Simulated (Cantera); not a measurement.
Input (Python, Cantera) and output of one run.

```python
import numpy as np
import cantera as ct

gas_names = """
    N AL2O O2 NO2 AL O3
""".split()
cond_names = """
    ALN(s)
""".split()


def load(file, names, dense=False):
    # The tables refer to 1 bar. Condensed volumes are neglected.
    table = {s.name: s for s in ct.Species.list_from_file(file)}
    out = []
    for n in names:
        d = dict(table[n].input_data)
        d["thermo"] = dict(d["thermo"], **{"reference-pressure": 1e5})
        if dense:
            d["equation-of-state"] = {"model": "constant-volume", "density": "1e6 g/cm^3"}
        out.append(ct.Species.from_dict(d))
    return out


species = {s.name: s for s in load("nasa_gas.yaml", gas_names) + load("nasa_condensed.yaml", cond_names)}
# Each term lists the table entries of one substance; the one whose range holds T is used.
reactions = {
    '4 N(g) + 2 Al2O(g) = 4 AlN + O2(g)':
        [(-4, ['N']), (-2, ['AL2O']), (4, ['ALN(s)']), (1, ['O2'])],
    '3 NO2(g) + 3 Al(g) = 3 AlN + 2 O3(g)':
        [(-3, ['NO2']), (-3, ['AL']), (3, ['ALN(s)']), (2, ['O3'])],
}


def pick(names, T):
    return next(species[n] for n in names if species[n].thermo.min_temp <= T <= species[n].thermo.max_temp)


results = []
for label, terms in reactions.items():
    print(label)
    print("     T/K   dH/kJ  dS/(J/K)   dG/kJ   log10 K")
    for T in [300, 1000, 1100, 1200, 1300, 1400, 1500, 1600, 1700, 1800, 1900]:
        used = [(nu, pick(names, T)) for nu, names in terms]
        dH = sum(nu * s.thermo.h(T) for nu, s in used) / 1e6
        dS = sum(nu * s.thermo.s(T) for nu, s in used) / 1e3
        dG = dH - T * dS / 1e3
        logK = -dG * 1e6 / (ct.gas_constant * T * np.log(10))
        results.append((label, T, dH, dS, dG, logK, [s.name for _, s in used]))
        print(f"{T:8g} {dH:8.1f} {dS:8.1f} {dG:8.1f} {logK:8.2f}")
```

It prints:

```
4 N(g) + 2 Al2O(g) = 4 AlN + O2(g)
     T/K   dH/kJ  dS/(J/K)   dG/kJ   log10 K
     300  -2872.4   -832.4  -2622.6   456.63
    1000  -2868.8   -833.3  -2035.5   106.32
    1100  -2866.2   -830.9  -1952.2    92.70
    1200  -2863.4   -828.5  -1869.3    81.37
    1300  -2860.5   -826.1  -1786.5    71.78
    1400  -2857.5   -823.9  -1704.1    63.58
    1500  -2854.3   -821.7  -1621.8    56.47
    1600  -2851.0   -819.6  -1539.7    50.27
    1700  -2847.6   -817.5  -1457.9    44.79
    1800  -2844.2   -815.5  -1376.2    39.94
    1900  -2840.7   -813.7  -1294.7    35.59
3 NO2(g) + 3 Al(g) = 3 AlN + 2 O3(g)
     T/K   dH/kJ  dS/(J/K)   dG/kJ   log10 K
     300  -1762.0   -675.8  -1559.3   271.50
    1000  -1743.5   -648.5  -1095.0    57.20
    1100  -1740.0   -645.1  -1030.4    48.93
    1200  -1736.5   -642.1   -966.0    42.05
    1300  -1733.1   -639.3   -901.9    36.24
    1400  -1729.5   -636.7   -838.1    31.27
    1500  -1725.8   -634.2   -774.6    26.97
    1600  -1721.9   -631.6   -711.3    23.22
    1700  -1717.7   -629.1   -648.3    19.92
    1800  -1713.2   -626.5   -585.5    16.99
    1900  -1708.4   -623.9   -523.0    14.38
```

Source: NASA polynomial tables (part measured, part estimated), evaluated in Cantera. Condensed species are held in their standard states even where they would react or evaporate.
